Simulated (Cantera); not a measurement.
# Adiabatic ignition

An adiabatic, constant-volume homogeneous reactor starts with C2H4 : O2 : N2 = 1 : 1.67 : 6.27 (molar parts), at 1150 K and 1.00 bar.

Cantera simulation using GRI-Mech 3.0 (53 species, 325 reactions); the numbers are that mechanism's predictions, not measurements. GRI-Mech 3.0 was tuned for natural gas; its chemistry of ethylene as a main component is partial and can be far from experiment.

```json
[
 {"t (s)": "2.00e-6", "T (K)": "1150", "P (bar)": "1.00", "x C2H4": "0.112", "x O2": "0.187", "x O": "<1e-12", "x C2H2": "6.52e-10", "x CH4": "<1e-12"},
 {"t (s)": "4.60e-6", "T (K)": "1150", "P (bar)": "1.00", "x C2H4": "0.112", "x O2": "0.187", "x O": "<1e-12", "x C2H2": "1.50e-9", "x CH4": "<1e-12"},
 {"t (s)": "1.06e-5", "T (K)": "1150", "P (bar)": "1.00", "x C2H4": "0.112", "x O2": "0.187", "x O": "<1e-12", "x C2H2": "3.44e-9", "x CH4": "<1e-12"},
 {"t (s)": "2.43e-5", "T (K)": "1150", "P (bar)": "1.00", "x C2H4": "0.112", "x O2": "0.187", "x O": "<1e-12", "x C2H2": "7.91e-9", "x CH4": "<1e-12"},
 {"t (s)": "5.58e-5", "T (K)": "1150", "P (bar)": "1.00", "x C2H4": "0.112", "x O2": "0.187", "x O": "<1e-12", "x C2H2": "1.82e-8", "x CH4": "1.11e-12"},
 {"t (s)": "0.000128", "T (K)": "1150", "P (bar)": "1.00", "x C2H4": "0.112", "x O2": "0.187", "x O": "<1e-12", "x C2H2": "4.18e-8", "x CH4": "7.65e-12"},
 {"t (s)": "0.000295", "T (K)": "1150", "P (bar)": "1.00", "x C2H4": "0.112", "x O2": "0.187", "x O": "<1e-12", "x C2H2": "9.61e-8", "x CH4": "6.12e-11"},
 {"t (s)": "0.000678", "T (K)": "1150", "P (bar)": "1.000", "x C2H4": "0.112", "x O2": "0.187", "x O": "2.36e-12", "x C2H2": "2.21e-7", "x CH4": "9.76e-10"},
 {"t (s)": "0.00156", "T (K)": "1150", "P (bar)": "1.00", "x C2H4": "0.112", "x O2": "0.187", "x O": "4.57e-10", "x C2H2": "5.35e-7", "x CH4": "1.82e-7"},
 {"t (s)": "0.00358", "T (K)": "2916", "P (bar)": "2.96", "x C2H4": "<1e-12", "x O2": "0.000453", "x O": "0.00105", "x C2H2": "<1e-12", "x CH4": "7.32e-12"},
 {"t (s)": "0.00823", "T (K)": "2916", "P (bar)": "2.96", "x C2H4": "<1e-12", "x O2": "0.000453", "x O": "0.00105", "x C2H2": "<1e-12", "x CH4": "7.32e-12"},
 {"t (s)": "0.0189", "T (K)": "2916", "P (bar)": "2.96", "x C2H4": "<1e-12", "x O2": "0.000453", "x O": "0.00105", "x C2H2": "<1e-12", "x CH4": "7.32e-12"},
 {"t (s)": "0.0435", "T (K)": "2916", "P (bar)": "2.96", "x C2H4": "<1e-12", "x O2": "0.000453", "x O": "0.00105", "x C2H2": "<1e-12", "x CH4": "7.32e-12"},
 {"t (s)": "0.100", "T (K)": "2916", "P (bar)": "2.96", "x C2H4": "<1e-12", "x O2": "0.000453", "x O": "0.00105", "x C2H2": "<1e-12", "x CH4": "7.32e-12"}
]
```
x: mole fraction; the columns are a selection and need not sum to one.

- time of steepest temperature rise = 2.07 ms
- temperature at 0.100 s = 2916 K
- equilibrium temperature = 2916 K
- x(C2H4) at 0.100 s = <1e-12 (gas-phase equilibrium <1e-12)
- x(O2) at 0.100 s = 0.000453 (gas-phase equilibrium 0.000453)
- x(O) at 0.100 s = 0.00105 (gas-phase equilibrium 0.00105)
